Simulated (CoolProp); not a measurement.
The fluid at 293.15 K and 0.00874 MPa expands adiabatically to 0.000604 MPa with isentropic efficiency 0.7. The same conditions are run with several fluids, on thermodynamics alone (safety and materials aside).

Values from CoolProp's reference Helmholtz-energy equation of state of each fluid (isohexane: Lemmon 2006; R236EA: Rui 2013; R134a: Tillner-Roth 1994; R143a: Lemmon and Jacobsen 2000; R1234yf: Lemmon 2022).

| fluid | work (kJ/kg) | final temperature (K) | final density (kg/m³) |
|---|---|---|---|
| isohexane | 48.6 | 261.4 | 0.0240 |
| R236EA | 27.4 | ? | 0.0426 |
| R134a | 38.9 | 243.0 | 0.0305 |
| R143a | ? | 238.8 | 0.0256 |
| R1234yf | 35.6 | 250.5 | ? |

Task: What belongs in the gaps?

Result: 
- R236EA, final temperature (K): 259.2
- R143a, work (kJ/kg): 46.7
- R1234yf, final density (kg/m³): 0.0331
